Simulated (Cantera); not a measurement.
An adiabatic, constant-volume homogeneous reactor starts with C2H4 : O2 : N2 = 0.43 : 3.95 : 14.8 (molar parts), equivalence ratio 0.33, at 1100 K and 2180 Torr.

Detailed kinetics in Cantera: GRI-Mech 3.0 (53 species, 325 reactions). GRI-Mech 3.0 was tuned for natural gas; its chemistry of ethylene as a main component is partial and can be far from experiment.

Question: Predict: time of steepest temperature rise; temperature at 1.00 s; equilibrium temperature; x(O2) at 1.00 s.

Answer: 
```json
{
  "time_of_steepest_temperature_rise": "6.82 ms",
  "temperature at 1.00 s": "2103 K",
  "equilibrium_temperature": "2103 K",
  "x(O2) at 1.00 s": "0.134 (gas-phase equilibrium 0.134)"
}
```
